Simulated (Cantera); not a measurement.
Input: 1 mol Ti, 0.16 mol C3H8, 75 mol N2, at 25.0 Pa.

These are equilibrium values from Cantera (NASA tables, ideal gas, pure condensed phases), not measurements of a reactor. Candidate condensed phases: C, C6H6, C7H8, C8H18, Ti, TiC, TiN; 93 gas species. Mutual solubility and eutectic melting of coexisting phases are not modelled. TiN, TiC: taken at fixed stoichiometry. Condensed phases not in the tables: solid solutions among these carbides, nitrides and lower oxides. Equilibrium is a limit: real reactors are often held back by kinetics, nucleation or transport.

x: gas mole fraction; n: condensed amount in mol.

| T (K) | x N2 | x H | x H2 | x Ti | x HCN | x CN | n C(graphite) | n TiN(s) | n TiC(s) |
|---|---|---|---|---|---|---|---|---|---|
| 1000 | 0.991 | 1.32e-8 | 0.00852 | <1e-12 | 4.77e-7 | <1e-12 | 0.480 | 1.00 | 0 |
| 1150 | 0.991 | 4.35e-7 | 0.00852 | <1e-12 | 3.84e-6 | <1e-12 | 0.480 | 1.00 | 0 |
| 1300 | 0.991 | [?] | 0.00850 | <1e-12 | 1.90e-5 | [?] | 0.479 | 1.00 | 0 |
| 1450 | 0.991 | [?] | 0.00845 | [?] | 1.78e-5 | [?] | 0 | 0.521 | 0.479 |
| 1600 | 0.991 | 0.000314 | 0.00832 | 2.21e-9 | 1.56e-5 | 4.29e-9 | 0 | 0.521 | 0.479 |
| 1750 | 0.991 | 0.00130 | 0.00783 | 3.66e-7 | 1.37e-5 | 2.77e-8 | 0 | 0.521 | 0.479 |
| 1900 | 0.989 | 0.00403 | 0.00645 | 2.67e-5 | 1.16e-5 | 1.33e-7 | 0 | 0.519 | 0.479 |
| 2050 | 0.986 | 0.00900 | 0.00393 | 0.00103 | 8.48e-6 | 5.11e-7 | 0 | 0.443 | 0.479 |
| 2200 | 0.978 | 0.0137 | 0.00148 | 0.00681 | 1.73e-5 | 5.69e-6 | 0 | 0 | 0.478 |

**Question.** What belongs in the gaps?

**Answer.** 
- 1300, x H: 6.45e-6
- 1300, x CN: 2.60e-11
- 1450, x H: 5.50e-5
- 1450, x Ti: 4.55e-12
- 1450, x CN: 4.53e-10
